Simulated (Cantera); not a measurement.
A closed system holds: 1 mol Al, 0.55 mol H2O, 3.7 mol N2.

Cantera equilibrium calculation (NASA polynomials, part measured and part estimated; ideal gas, pure solids and liquids). Candidate condensed phases: Al, AlN, Al2O3, H2O; 35 gas species. Mutual solubility and eutectic melting of coexisting phases are not modelled. Condensed phases not in the tables: aluminium oxynitride. Gases not in the tables: Al(OH)3. The numbers say what is thermodynamically allowed, not how fast it happens.

Stable condensed phases, one row left out:

```
T in K \ P in Pa
             10     28     77    220    600   1700   4600  13000  36000 100000
   2050       A      A      A      A      A      B      B      B      B      B
   2000       A      A      A      A      B      B      B      B      B      B
   1900       A      A      A      B      B      B      B      B      B      B
   1850       A      A      B      B      B      B      B      B      B      B
   1800       A      B      B      B      B      B      B      B      B      B
   1750       A      B      B      B      B      B      B      B      B      B
   1700       B      B      B      B      B      B      B      B      B      B
   1650       B      B      B      B      B      B      B      B      B      B
   1600       B      B      B      B      B      B      B      B      B      B
   1550       B      B      B      B      B      B      B      B      B      B
   1500       B      B      B      B      B      B      B      B      B      B
   1450       B      B      B      B      B      B      B      B      B      B
   1400       B      B      B      B      B      B      B      B      B      B
```

A: Al2O3; B: AlN + Al2O3.

**Question.** Give the row for 1950 K.

**Answer.** 10: Al2O3; 28: Al2O3; 77: Al2O3; 220: Al2O3; 600: AlN + Al2O3; 1700: AlN + Al2O3; 4600: AlN + Al2O3; 13000: AlN + Al2O3; 36000: AlN + Al2O3; 100000: AlN + Al2O3.
